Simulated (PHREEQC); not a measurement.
Part of a PHREEQC output (ion-association model, phreeqc.dat) (species under 1e-09 mol/kgw left out):

```
Initial solution 1.

-----------------------------Solution composition------------------------------

	Elements           Molality       Moles

	Cl                9.000e-02   9.000e-02
	Na                5.500e-03   5.500e-03
	S(6)              2.300e-03   2.300e-03

----------------------------Description of solution----------------------------

                                       pH  =   1.141      Charge balance
                                       pe  =   4.000
    Specific Conductance (µS/cm,  25°C)  = 31684
                        Density (g/cm³)  =   0.99894
                               Volume (L)  =   1.00469
                        Activity of water  =   0.997
                 Ionic strength (mol/kgw)  =   9.334e-02
                       Mass of water (kg)  =   1.000e+00
                 Total alkalinity (eq/kg)  =  -8.910e-02
                       Temperature (°C)  =  25.00
                  Electrical balance (eq)  =  -2.342e-17
 Percent error, 100*(Cat-|An|)/(Cat+|An|)  =  -0.00
                               Iterations  =   9
                                  Total H  = 1.111015e+02
                                  Total O  = 5.551542e+01

----------------------------Distribution of species----------------------------

                                               Log       Log       Log    mole V
   Species          Molality    Activity  Molality  Activity     Gamma  cm³/mol

   H+              8.733e-02   7.232e-02    -1.059    -1.141    -0.082      0.00
   H2O             5.551e+01   9.969e-01     1.744    -0.001     0.000     18.07
Cl            9.000e-02
   Cl-             9.000e-02   6.944e-02    -1.046    -1.158    -0.113     18.33
Na            5.500e-03
   Na+             5.495e-03   4.335e-03    -2.260    -2.363    -0.103     -1.11
   NaSO4-          5.434e-06   4.306e-06    -5.265    -5.366    -0.101     16.21
S(6)          2.300e-03
   HSO4-           1.775e-03   1.393e-03    -2.751    -2.856    -0.105     40.53
   SO4-2           5.197e-04   1.982e-04    -3.284    -3.703    -0.419     15.55
   NaSO4-          5.434e-06   4.306e-06    -5.265    -5.366    -0.101     16.21

------------------------------Saturation indices-------------------------------

  Phase               SI** log IAP   log K(298 K,   1 atm)

  H2(g)           -10.33    -13.43   -3.10  H2
  H2O(g)           -1.50     -0.00    1.50  H2O
  Halite           -5.09     -3.52    1.57  NaCl
  O2(g)           -62.63    -65.52   -2.89  O2

**For a gas, SI = log10(fugacity). Fugacity = pressure * phi / 1 atm.
  For ideal gases, phi = 1.
```

Q: What share of the S does its main species hold, and what mean charge does dissolved S carry?

A: HSO4- holds 77 % of the S; over all its species the charge per S is -1.23.

No solid was allowed to form. Rows of some solids may be left out of the saturation table. The pe isn't typed and stays at its default of 4, so the indices of metals, sulfur and redox gases mean little.
